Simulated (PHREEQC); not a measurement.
PHREEQC input (ion-association model, phreeqc.dat):

```
SOLUTION 1
  temp 20
  units mol/kgw
  pH 7 charge
  N(5) 0.2
  Sr 0.1
END
```

Output (species under 1e-08 mol/kgw left out):

```
Initial solution 1.

-----------------------------Solution composition------------------------------

	Elements           Molality       Moles

	N(5)              2.000e-01   2.000e-01
	Sr                1.000e-01   1.000e-01

----------------------------Description of solution----------------------------

                                       pH  =   7.010      Charge balance
                                       pe  =   4.000
    Specific Conductance (µS/cm,  20°C)  = 15720
                        Density (g/cm³)  =   1.01505
                               Volume (L)  =   1.00602
                        Activity of water  =   0.995
                 Ionic strength (mol/kgw)  =   3.000e-01
                       Mass of water (kg)  =   1.000e+00
                 Total alkalinity (eq/kg)  =  -1.627e-12
                       Temperature (°C)  =  20.00
                  Electrical balance (eq)  =   1.209e-12
 Percent error, 100*(Cat-|An|)/(Cat+|An|)  =   0.00
                               Iterations  =   2
                                  Total H  = 1.110124e+02
                                  Total O  = 5.610622e+01

----------------------------Distribution of species----------------------------

                                               Log       Log       Log    mole V
   Species          Molality    Activity  Molality  Activity     Gamma  cm³/mol

   H+              1.246e-07   9.764e-08    -6.904    -7.010    -0.106      0.00
   OH-             1.032e-07   6.975e-08    -6.986    -7.156    -0.170     -3.54
   H2O             5.551e+01   9.949e-01     1.744    -0.002     0.000     18.05
N(5)          2.000e-01
   NO3-            2.000e-01   1.321e-01    -0.699    -0.879    -0.180     29.49
Sr            1.000e-01
   Sr+2            1.000e-01   2.926e-02    -1.000    -1.534    -0.534    -16.75
   SrOH+           2.140e-08   1.529e-08    -7.670    -7.816    -0.146     (0)

------------------------------Saturation indices-------------------------------

  Phase               SI** log IAP   log K(293 K,   1 atm)

  H2(g)           -22.06    -25.15   -3.09  H2
  H2O(g)           -1.64     -0.00    1.63  H2O
  O2(g)           -40.87    -43.73   -2.85  O2

**For a gas, SI = log10(fugacity). Fugacity = pressure * phi / 1 atm.
  For ideal gases, phi = 1.
```

Precipitation was switched off in this run. Rows of some solids may be left out of the saturation table. The pe isn't typed and stays at its default of 4, so the indices of metals, sulfur and redox gases mean little.
